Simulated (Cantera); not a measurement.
A perfectly stirred reactor is fed with C2H6 : O2 : N2 = 1 : 2.92 : 11 (molar parts), equivalence ratio 1.2, at 3.20 bar; it is adiabatic with a 575 K inlet, and is followed from long to short residence time, starting on the burning branch (τ in s: 0.091, 0.042, 0.019, 0.009, 0.0042, 0.0019, 0.00089, 0.00041, 0.00019, 8.8e-05, 4.1e-05, 1.9e-05).

Computed with Cantera and GRI-Mech 3.0 (53 species, 325 reactions).

What does this change do: inlet temperature 575 to 625 K?


```json
[
 {"quantity": "blow-out, bracketed by the residence times tried", "before": "burning at 41.0 µs, out at 19.0 µs", "after": "burning at 41.0 µs, out at 19.0 µs"},
 {"quantity": "x(C2H6) at τ = 91.0 ms", "before": "8.31e-8", "after": "7.04e-8"},
 {"quantity": "x(O2) at τ = 91.0 ms", "before": "0.000284", "after": "0.000364"},
 {"quantity": "x(HO2) at τ = 91.0 ms", "before": "1.36e-7", "after": "1.74e-7"},
 {"quantity": "x(CH2CO) at τ = 91.0 ms", "before": "4.19e-8", "after": "3.29e-8"},
 {"quantity": "x(C2H2) at τ = 91.0 ms", "before": "1.51e-6", "after": "1.12e-6"},
 {"quantity": "x(C2H6) at τ = 0.890 ms", "before": "6.01e-6", "after": "5.38e-6"},
 {"quantity": "x(O2) at τ = 0.890 ms", "before": "0.00272", "after": "0.00285"},
 {"quantity": "x(HO2) at τ = 0.890 ms", "before": "1.72e-6", "after": "1.72e-6"},
 {"quantity": "x(CH2CO) at τ = 0.890 ms", "before": "2.07e-6", "after": "1.88e-6"},
 {"quantity": "x(C2H2) at τ = 0.890 ms", "before": "2.48e-5", "after": "2.18e-5"}
]
```

What does this change do: O2 2.92 to 2.1 parts?


```json
[
 {"quantity": "blow-out, bracketed by the residence times tried", "before": "burning at 41.0 µs, out at 19.0 µs", "after": "burning at 0.890 ms, out at 0.410 ms"},
 {"quantity": "x(C2H6) at τ = 91.0 ms", "before": "8.31e-8", "after": "9.72e-6"},
 {"quantity": "x(O2) at τ = 91.0 ms", "before": "0.000284", "after": "0.000406"},
 {"quantity": "x(HO2) at τ = 91.0 ms", "before": "1.36e-7", "after": "1.02e-7"},
 {"quantity": "x(CH2CO) at τ = 91.0 ms", "before": "4.19e-8", "after": "1.89e-5"},
 {"quantity": "x(C2H2) at τ = 91.0 ms", "before": "1.51e-6", "after": "0.00461"},
 {"quantity": "x(C2H6) at τ = 0.890 ms", "before": "6.01e-6", "after": "0.000512"},
 {"quantity": "x(O2) at τ = 0.890 ms", "before": "0.00272", "after": "0.00994"},
 {"quantity": "x(HO2) at τ = 0.890 ms", "before": "1.72e-6", "after": "8.91e-6"},
 {"quantity": "x(CH2CO) at τ = 0.890 ms", "before": "2.07e-6", "after": "0.000356"},
 {"quantity": "x(C2H2) at τ = 0.890 ms", "before": "2.48e-5", "after": "0.00695"}
]
```
